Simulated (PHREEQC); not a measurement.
PHREEQC input (ion-association model, phreeqc.dat):

```
SOLUTION 1
  temp 25
  units mol/kgw
  pH 7 charge
  Cl 0.048
  Cu(2) 0.002
  N(5) 0.27
  K 0.044
END
```

Output (species under 1e-10 mol/kgw left out):

```
Initial solution 1.

-----------------------------Solution composition------------------------------

	Elements           Molality       Moles

	Cl                4.800e-02   4.800e-02
	Cu(2)             2.000e-03   2.000e-03
	K                 4.400e-02   4.400e-02
	N(5)              2.700e-01   2.700e-01

----------------------------Description of solution----------------------------

                                       pH  =   0.677      Charge balance
                                       pe  =   4.000
    Specific Conductance (µS/cm,  25°C)  = 90747
                        Density (g/cm³)  =   1.00814
                               Volume (L)  =   1.01233
                        Activity of water  =   0.989
                 Ionic strength (mol/kgw)  =   3.199e-01
                       Mass of water (kg)  =   1.000e+00
                 Total alkalinity (eq/kg)  =  -2.700e-01
                       Temperature (°C)  =  25.00
                  Electrical balance (eq)  =   5.889e-13
 Percent error, 100*(Cat-|An|)/(Cat+|An|)  =   0.00
                               Iterations  =   8
                                  Total H  = 1.112824e+02
                                  Total O  = 5.631622e+01

----------------------------Distribution of species----------------------------

                                               Log       Log       Log    mole V
   Species          Molality    Activity  Molality  Activity     Gamma  cm³/mol

   H+              2.700e-01   2.106e-01    -0.569    -0.677    -0.108      0.00
   H2O             5.551e+01   9.892e-01     1.744    -0.005     0.000     18.07
Cl            4.800e-02
   Cl-             4.793e-02   3.264e-02    -1.319    -1.486    -0.167     18.56
   CuCl+           7.061e-05   4.824e-05    -4.151    -4.317    -0.165      1.34
   CuCl2           7.855e-07   8.455e-07    -6.105    -6.073     0.032     31.02
   CuCl3-          1.433e-10   9.792e-11    -9.844   -10.009    -0.165     (0)
Cu(2)         2.000e-03
   Cu+2            1.929e-03   5.491e-04    -2.715    -3.260    -0.546    -25.60
   CuCl+           7.061e-05   4.824e-05    -4.151    -4.317    -0.165      1.34
   CuCl2           7.855e-07   8.455e-07    -6.105    -6.073     0.032     31.02
   CuCl3-          1.433e-10   9.792e-11    -9.844   -10.009    -0.165     (0)
K             4.400e-02
   K+              4.400e-02   2.975e-02    -1.357    -1.527    -0.170      9.44
N(5)          2.700e-01
   NO3-            2.700e-01   1.763e-01    -0.569    -0.754    -0.185     30.02

------------------------------Saturation indices-------------------------------

  Phase               SI** log IAP   log K(298 K,   1 atm)

  H2(g)            -9.40    -12.50   -3.10  H2
  H2O(g)           -1.51     -0.00    1.50  H2O
  O2(g)           -64.49    -67.38   -2.89  O2
  Sylvite          -3.91     -3.01    0.90  KCl

**For a gas, SI = log10(fugacity). Fugacity = pressure * phi / 1 atm.
  For ideal gases, phi = 1.
```

This is a speciation only: nothing precipitates in the calculation. Rows of some solids may be left out of the saturation table. The pe isn't typed and stays at its default of 4, so the indices of metals, sulfur and redox gases mean little.
